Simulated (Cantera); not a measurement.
**Premixed flame**

A freely propagating, adiabatic, planar premixed flame of 6.70 % C2H6, 19.6 % O2, 73.7 % N2, equivalence ratio 1.2, unburnt at 573 K and 2.27 atm; mixture-averaged transport, grid criteria slope 0.08 and curve 0.16, no radiation.

Cantera simulation using GRI-Mech 3.0 (53 species, 325 reactions); the numbers are that mechanism's predictions, not measurements. Burning velocities carry a grid error of a few per cent, more on coarse grids.

```
z (mm)   T (K)  u (m/s)   x C2H6     x O2    x HCN    x N2O    x HCO    x C2H2
-------  -----  -------  -------  -------  -------  -------  -------  --------
-0.433     574     1.06   0.0669    0.195    <1e-8    <1e-8    <1e-8   1.71e-7
-0.288     576     1.06   0.0667    0.194    <1e-8    <1e-8    <1e-8   1.15e-6
-0.216     586     1.09   0.0663    0.193  2.83e-8    <1e-8    <1e-8   6.24e-6
-0.144     656     1.23   0.0640    0.185  2.77e-7    <1e-8    <1e-8   5.91e-5
-0.0721   1074     2.08   0.0441    0.144  2.92e-6  1.29e-8  9.99e-7  0.000624
-0.0361   1498     2.98   0.0176   0.0984  7.21e-6  3.34e-8  2.64e-5   0.00158
0         1883     3.81  0.00107   0.0505  1.44e-5  6.42e-8  7.47e-5   0.00239
0.0361    2062     4.18  4.67e-6   0.0226  1.61e-5  8.99e-8  2.87e-5  0.000714
0.0721    2117     4.28    <1e-8   0.0118  9.76e-6  1.02e-7  3.81e-6   6.50e-5
0.144     2163     4.35    <1e-8  0.00626  2.35e-6  9.84e-8  2.75e-7   3.46e-7
0.288     2215     4.43    <1e-8  0.00419  2.08e-7  8.78e-8  1.89e-7     <1e-8
0.577     2270     4.53    <1e-8  0.00268    <1e-8  7.77e-8  1.29e-7     <1e-8
1.15      2318     4.61    <1e-8  0.00145    <1e-8  6.56e-8  8.21e-8     <1e-8
```
x: mole fraction of selected species; z is measured from the peak of heat release.

```yaml
laminar_burning_velocity: 105 cm/s
thermal_thickness: 0.144 mm
peak x(HCN): 1.69e-5
peak x(HCO): 7.49e-5
peak x(C2H2): 0.00245
grid_points: 151
```
